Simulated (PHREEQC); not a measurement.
PHREEQC input (ion-association model, phreeqc.dat):

```
SOLUTION 1
  temp 25
  units mmol/kgw
  pH 7 charge
  B 1.44
  F 5.76
  Cu(2) 0.72
  S(6) 0.009
  Cl 0.0049
  K 0.0049
END
```

Output:

```
Initial solution 1.

-----------------------------Solution composition------------------------------

	Elements           Molality       Moles

	B                 1.440e-03   1.440e-03
	Cl                4.900e-06   4.900e-06
	Cu(2)             7.200e-04   7.200e-04
	F                 5.760e-03   5.760e-03
	K                 4.900e-06   4.900e-06
	S(6)              9.000e-06   9.000e-06

----------------------------Description of solution----------------------------

                                       pH  =   3.095      Charge balance
                                       pe  =   4.000
    Specific Conductance (µS/cm,  25°C)  = 443
                        Density (g/cm³)  =   0.99723
                               Volume (L)  =   1.00300
                        Activity of water  =   1.000
                 Ionic strength (mol/kgw)  =   2.987e-03
                       Mass of water (kg)  =   1.000e+00
                 Total alkalinity (eq/kg)  =  -4.338e-03
                       Temperature (°C)  =  25.00
                  Electrical balance (eq)  =   3.785e-16
 Percent error, 100*(Cat-|An|)/(Cat+|An|)  =   0.00
                               Iterations  =  10
                                  Total H  = 1.110178e+02
                                  Total O  = 5.550893e+01

----------------------------Distribution of species----------------------------

                                               Log       Log       Log    mole V
   Species          Molality    Activity  Molality  Activity     Gamma  cm³/mol

   H+              8.491e-04   8.035e-04    -3.071    -3.095    -0.024      0.00
   OH-             1.338e-11   1.260e-11   -10.874   -10.900    -0.026     -4.08
   H2O             5.551e+01   9.999e-01     1.744    -0.000     0.000     18.07
B             1.440e-03
   H3BO3           8.154e-04   8.160e-04    -3.089    -3.088     0.000     39.23
   BF4-            4.624e-04   4.355e-04    -3.335    -3.361    -0.026     (0)
   BF3OH-          9.266e-05   8.729e-05    -4.033    -4.059    -0.026     (0)
   BF2(OH)2-       6.900e-05   6.499e-05    -4.161    -4.187    -0.026     (0)
   BF(OH)3-        5.257e-07   4.952e-07    -6.279    -6.305    -0.026     (0)
   H2BO3-          6.204e-10   5.844e-10    -9.207    -9.233    -0.026     (0)
Cl            4.900e-06
   Cl-             4.893e-06   4.607e-06    -5.310    -5.337    -0.026     18.10
   CuCl+           7.339e-09   6.913e-09    -8.134    -8.160    -0.026      0.65
   CuCl2           1.709e-14   1.710e-14   -13.767   -13.767     0.000     31.02
   CuCl3-          2.968e-22   2.796e-22   -21.527   -21.553    -0.026     (0)
   CuCl4-2         8.170e-30   6.456e-30   -29.088   -29.190    -0.102     (0)
Cu(2)         7.200e-04
   Cu+2            7.029e-04   5.575e-04    -3.153    -3.254    -0.101    -26.53
   CuF+            1.642e-05   1.546e-05    -4.785    -4.811    -0.026     (0)
   CuSO4           6.999e-07   7.003e-07    -6.155    -6.155     0.000     13.09
   CuOH+           7.366e-09   6.938e-09    -8.133    -8.159    -0.026     (0)
   CuCl+           7.339e-09   6.913e-09    -8.134    -8.160    -0.026      0.65
   Cu2(OH)2+2      2.675e-11   2.106e-11   -10.573   -10.677    -0.104     (0)
   Cu(OH)2         1.803e-11   1.804e-11   -10.744   -10.744     0.000     (0)
   CuCl2           1.709e-14   1.710e-14   -13.767   -13.767     0.000     31.02
   Cu(OH)3-        1.436e-21   1.353e-21   -20.843   -20.869    -0.026     (0)
   CuCl3-          2.968e-22   2.796e-22   -21.527   -21.553    -0.026     (0)
   CuCl4-2         8.170e-30   6.456e-30   -29.088   -29.190    -0.102     (0)
   Cu(OH)4-2       4.266e-31   3.359e-31   -30.370   -30.474    -0.104     (0)
F             5.760e-03
   HF              1.836e-03   1.837e-03    -2.736    -2.736     0.000     12.50
   F-              1.619e-03   1.524e-03    -2.791    -2.817    -0.026     -1.29
   BF4-            4.624e-04   4.355e-04    -3.335    -3.361    -0.026     (0)
   BF3OH-          9.266e-05   8.729e-05    -4.033    -4.059    -0.026     (0)
   BF2(OH)2-       6.900e-05   6.499e-05    -4.161    -4.187    -0.026     (0)
   CuF+            1.642e-05   1.546e-05    -4.785    -4.811    -0.026     (0)
   HF2-            1.140e-05   1.074e-05    -4.943    -4.969    -0.026     22.08
   BF(OH)3-        5.257e-07   4.952e-07    -6.279    -6.305    -0.026     (0)
H(0)          9.134e-18
   H2              4.567e-18   4.570e-18   -17.340   -17.340     0.000     28.61
K             4.900e-06
   K+              4.900e-06   4.613e-06    -5.310    -5.336    -0.026      9.03
   KSO4-           2.115e-10   1.994e-10    -9.675    -9.700    -0.025     34.13
O(0)          0.000e+00
   O2              0.000e+00   0.000e+00   -57.700   -57.700     0.000     30.40
S(6)          9.000e-06
   SO4-2           7.790e-06   6.153e-06    -5.108    -5.211    -0.102     14.60
   CuSO4           6.999e-07   7.003e-07    -6.155    -6.155     0.000     13.09
   HSO4-           5.103e-07   4.806e-07    -6.292    -6.318    -0.026     40.30
   KSO4-           2.115e-10   1.994e-10    -9.675    -9.700    -0.025     34.13

------------------------------Saturation indices-------------------------------

  Phase               SI** log IAP   log K(298 K,   1 atm)

  H2(g)           -14.24    -17.34   -3.10  H2
  H2O(g)           -1.50     -0.00    1.50  H2O
  O2(g)           -54.81    -57.70   -2.89  O2
  Sylvite         -11.57    -10.67    0.90  KCl

**For a gas, SI = log10(fugacity). Fugacity = pressure * phi / 1 atm.
  For ideal gases, phi = 1.
```

Precipitation was switched off in this run. Real BF4- forms and hydrolyses slowly; the run takes it at equilibrium. Rows of some solids may be left out of the saturation table. The pe isn't typed and stays at its default of 4, so the indices of metals, sulfur and redox gases mean little. The printed conductance leaves out ions that have no diffusion coefficient in the database.
